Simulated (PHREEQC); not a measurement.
Part of a PHREEQC output (ion-association model, phreeqc.dat) (species under 1e-09 mol/kgw left out):

```
Initial solution 1.

-----------------------------Solution composition------------------------------

	Elements           Molality       Moles

	F                 2.640e-01   2.640e-01
	K                 1.000e-04   1.000e-04
	N(-3)             1.300e-03   1.300e-03
	Si                6.500e-04   6.500e-04

----------------------------Description of solution----------------------------

                                       pH  =   1.762      Charge balance
                                       pe  =   4.000
    Specific Conductance (µS/cm,  25°C)  = 6790
                        Density (g/cm³)  =   0.99923
                               Volume (L)  =   1.00610
                        Activity of water  =   0.995
                 Ionic strength (mol/kgw)  =   2.155e-02
                       Mass of water (kg)  =   1.000e+00
                 Total alkalinity (eq/kg)  =  -2.626e-01
                       Temperature (°C)  =  25.00
                  Electrical balance (eq)  =  -5.460e-13
 Percent error, 100*(Cat-|An|)/(Cat+|An|)  =  -0.00
                               Iterations  =  13
                                  Total H  = 1.112776e+02
                                  Total O  = 5.550622e+01

----------------------------Distribution of species----------------------------

                                               Log       Log       Log    mole V
   Species          Molality    Activity  Molality  Activity     Gamma  cm³/mol

   H+              1.950e-02   1.729e-02    -1.710    -1.762    -0.052      0.00
   H2O             5.551e+01   9.954e-01     1.744    -0.002     0.000     18.07
F             2.640e-01
   HF              2.313e-01   2.324e-01    -0.636    -0.634     0.002     12.50
   F-              1.039e-02   8.961e-03    -1.984    -2.048    -0.064     -1.21
   HF2-            9.218e-03   7.992e-03    -2.035    -2.097    -0.062     22.17
   SiF6-2          6.500e-04   3.729e-04    -3.187    -3.428    -0.241     43.01
K             1.000e-04
   K+              1.000e-04   8.635e-05    -4.000    -4.064    -0.064      9.11
N(-3)         1.300e-03
   NH4+            1.300e-03   1.115e-03    -2.886    -2.953    -0.067     18.06
Si            6.500e-04
   SiF6-2          6.500e-04   3.729e-04    -3.187    -3.428    -0.241     43.01

------------------------------Saturation indices-------------------------------

  Phase               SI** log IAP   log K(298 K,   1 atm)

  Chalcedony      -10.73    -14.28   -3.55  SiO2
  H2(g)           -11.57    -14.67   -3.10  H2
  H2O(g)           -1.50     -0.00    1.50  H2O
  NH3(g)          -12.23    -10.44    1.80  NH3
  O2(g)           -60.14    -63.04   -2.89  O2
  Quartz          -10.30    -14.28   -3.98  SiO2
  SiO2(a)         -11.57    -14.28   -2.71  SiO2

**For a gas, SI = log10(fugacity). Fugacity = pressure * phi / 1 atm.
  For ideal gases, phi = 1.
```

Task: What share of the F does its main species hold, and what mean charge does dissolved F carry?

Result: HF holds 88 % of the F; over all its species the charge per F is -0.08.

This is a speciation only: nothing precipitates in the calculation. SiF6-2 is the database's only silicon fluoride. Rows of some solids may be left out of the saturation table. The pe isn't typed and stays at its default of 4, so the indices of metals, sulfur and redox gases mean little. The printed conductance leaves out ions that have no diffusion coefficient in the database.
